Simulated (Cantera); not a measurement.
A freely propagating, adiabatic, planar premixed flame of 9.96 % CH₃OH, 18.9 % O₂, 71.1 % N₂, unburnt at 373 K and 3980 Torr; multicomponent transport, grid criteria slope 0.08 and curve 0.16, no radiation.

Model: GRI-Mech 3.0 (53 species, 325 reactions), integrated in Cantera. GRI-Mech 3.0 was tuned for natural gas; its chemistry of methanol as a main component is partial and can be far from experiment. Burning velocities carry a grid error of a few per cent, more on coarse grids.

x: mole fraction of selected species; z is measured from the peak of heat release.

```json
[
 {"z (mm)": "-0.416", "T (K)": "374", "u (m/s)": "0.221", "x CH₃OH": "0.0995", "x O₂": "0.189", "x CO": "1.30e-5", "x CH₂CO": "<1e-8", "x H₂O₂": "4.86e-7", "x C₂H₆": "<1e-8"},
 {"z (mm)": "-0.278", "T (K)": "378", "u (m/s)": "0.223", "x CH₃OH": "0.0993", "x O₂": "0.188", "x CO": "1.00e-4", "x CH₂CO": "<1e-8", "x H₂O₂": "3.76e-6", "x C₂H₆": "<1e-8"},
 {"z (mm)": "-0.208", "T (K)": "395", "u (m/s)": "0.234", "x CH₃OH": "0.0987", "x O₂": "0.187", "x CO": "0.000479", "x CH₂CO": "<1e-8", "x H₂O₂": "1.80e-5", "x C₂H₆": "<1e-8"},
 {"z (mm)": "-0.139", "T (K)": "500", "u (m/s)": "0.299", "x CH₃OH": "0.0940", "x O₂": "0.178", "x CO": "0.00292", "x CH₂CO": "1.34e-8", "x H₂O₂": "0.000108", "x C₂H₆": "<1e-8"},
 {"z (mm)": "-0.0694", "T (K)": "912", "u (m/s)": "0.558", "x CH₃OH": "0.0664", "x O₂": "0.142", "x CO": "0.0142", "x CH₂CO": "1.20e-7", "x H₂O₂": "0.000482", "x C₂H₆": "<1e-8"},
 {"z (mm)": "-0.0347", "T (K)": "1273", "u (m/s)": "0.794", "x CH₃OH": "0.0347", "x O₂": "0.108", "x CO": "0.0259", "x CH₂CO": "2.75e-7", "x H₂O₂": "0.000656", "x C₂H₆": "1.32e-8"},
 {"z (mm)": "0", "T (K)": "1667", "u (m/s)": "1.05", "x CH₃OH": "0.00246", "x O₂": "0.0703", "x CO": "0.0361", "x CH₂CO": "4.18e-7", "x H₂O₂": "4.21e-5", "x C₂H₆": "1.54e-8"},
 {"z (mm)": "0.0347", "T (K)": "1840", "u (m/s)": "1.16", "x CH₃OH": "1.32e-6", "x O₂": "0.0516", "x CO": "0.0220", "x CH₂CO": "2.30e-8", "x H₂O₂": "1.36e-6", "x C₂H₆": "<1e-8"},
 {"z (mm)": "0.0694", "T (K)": "1926", "u (m/s)": "1.20", "x CH₃OH": "<1e-8", "x O₂": "___", "x CO": "___", "x CH₂CO": "<1e-8", "x H₂O₂": "___", "x C₂H₆": "<1e-8"},
 {"z (mm)": "0.139", "T (K)": "2003", "u (m/s)": "1.25", "x CH₃OH": "<1e-8", "x O₂": "0.0406", "x CO": "0.00543", "x CH₂CO": "<1e-8", "x H₂O₂": "6.07e-7", "x C₂H₆": "<1e-8"},
 {"z (mm)": "0.278", "T (K)": "2049", "u (m/s)": "1.27", "x CH₃OH": "<1e-8", "x O₂": "0.0386", "x CO": "0.00205", "x CH₂CO": "<1e-8", "x H₂O₂": "3.43e-7", "x C₂H₆": "<1e-8"},
 {"z (mm)": "0.555", "T (K)": "2068", "u (m/s)": "1.28", "x CH₃OH": "<1e-8", "x O₂": "0.0379", "x CO": "0.000772", "x CH₂CO": "<1e-8", "x H₂O₂": "2.22e-7", "x C₂H₆": "<1e-8"},
 {"z (mm)": "1.11", "T (K)": "2071", "u (m/s)": "1.28", "x CH₃OH": "<1e-8", "x O₂": "0.0378", "x CO": "___", "x CH₂CO": "<1e-8", "x H₂O₂": "___", "x C₂H₆": "<1e-8"}
]
```

Complete the blanks.


- 0.0694, x O₂: 0.0450
- 0.0694, x CO: 0.0124
- 0.0694, x H₂O₂: 9.86e-7
- 1.11, x CO: 0.000514
- 1.11, x H₂O₂: 1.99e-7
